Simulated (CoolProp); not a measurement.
A single-stage vapour-compression cycle with the fluid: evaporating at 193.15 K (dew point), condensing at 251.15 K (bubble point), superheat 2 K, subcooling 2 K, compressor efficiency 0.8, no pressure losses. The same conditions are run with several fluids, on thermodynamics alone (safety and materials aside).

Computed with CoolProp (reference Helmholtz-energy equation of state of each fluid (ethylene: Smukala 2000; hydrogen chloride: Thol 2018; nitrous oxide: Lemmon 2006; ethane: Bücker 2006; CH2F2 (R32): Tillner-Roth 1997; CHF3 (R23): Penoncello 2003)).

| fluid | cooling COP | pressure ratio | discharge temperature (K) | refrigerating effect (kJ/kg) | volumetric capacity (kJ/m³) |
|---|---|---|---|---|---|
| ethylene | 1.82 | 7.05 | 324.1 | 293 | 1860 |
| hydrogen chloride | ? | 10.4 | 422.5 | ? | 1070 |
| nitrous oxide | 1.93 | 10.3 | 363.7 | ? | 1220 |
| ethane | 1.99 | 8.54 | ? | 330 | ? |
| CH2F2 (R32) | 2.01 | 20.2 | 392.1 | ? | 196 |
| CHF3 (R23) | 1.95 | 11.5 | 328.7 | 164 | 844 |

Some entries are withheld; supply them.


- hydrogen chloride, cooling COP: 1.92
- hydrogen chloride, refrigerating effect (kJ/kg): 344
- nitrous oxide, refrigerating effect (kJ/kg): 265
- ethane, discharge temperature (K): 311.6
- ethane, volumetric capacity (kJ/m³): 1010
- CH2F2 (R32), refrigerating effect (kJ/kg): 323
